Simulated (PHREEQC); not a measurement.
Dissolve 0.026 mol/kgw MgCl2, 6.4e-05 mol/kgw Na2HPO4 and 1.6 mol/kgw NaCl at 81 °C. Closed to the air; pH follows from the charge balance.

Model: ion-association model, wateq4f.dat, run in PHREEQC.

```csv
quantity,before,after
pH,6.68,6.62
MgHPO4 (mol/kgw),2.04e-5,4.07e-5
HPO4-2 (mol/kgw),1.88e-5,6.17e-6
MgOH+ (mol/kgw),1.38e-5,1.35e-5
H2PO4- (mol/kgw),9.42e-6,8.70e-6
NaHPO4- (mol/kgw),8.23e-6,5.61e-10
SI of Halite (NaCl),-1.68,-7.09
SI of Brucite (Mg(OH)2),-2.50,-2.46
```

Question: Which change was made?
A) temperature from 81 to 5 °C
B) diluted 10-fold with water
C) Na2HPO4 replaced by Na3PO4 at the same molality
D) NaCl left out

Answer: D, NaCl left out

This is a speciation only: nothing precipitates in the calculation. The ionic strength passes 0.7 mol/kgw, the rough limit of the ion-association models, in before. H3PO4, which wateq4f.dat lacks, is added to it with the constant of phreeqc.dat. Away from 25 °C the constants follow the database's enthalpies or fits; those with neither stay at their 25 °C values.
